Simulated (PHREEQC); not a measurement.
A solution holds 0.15 mol HF, 0.017 mol NH4HF2 and 0.012 mol H3PO4 per kg of water, at 25 °C. It is in equilibrium with CO2 at log p = -1 (atm). Otherwise closed; pH follows from the charge balance.

Model: ion-association model, phreeqc.dat, run in PHREEQC.

This is a speciation only: nothing precipitates in the calculation.

### Question
Order these F species by the share of F that they hold, largest first: HF2-, HF, F-.

### Answer
HF (84 %), HF2- (8.7 %), F- (7.4 %)

The pH is 2.05 and the ionic strength 0.0272 mol/kgw. Complexes and solids missing from the database can't appear.
